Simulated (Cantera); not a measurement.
Cantera with NASA thermochemical tables; ideal gases at 1 bar, condensed phases pure. Values are per mole of reaction as written; species without (g) are pure solids or liquids, kept so even where they would boil at 1 bar.

a) 1.2 Ti + O2(g) ⇌ 0.4 Ti3O5
b) Ta + O2(g) ⇌ TaO2(g)
c) 2 Hg + O2(g) ⇌ 2 HgO

Task: Order these by ΔG° at 673 K, most negative first.

Result: a (-860 kJ), b (-222 kJ), c (-38 kJ)
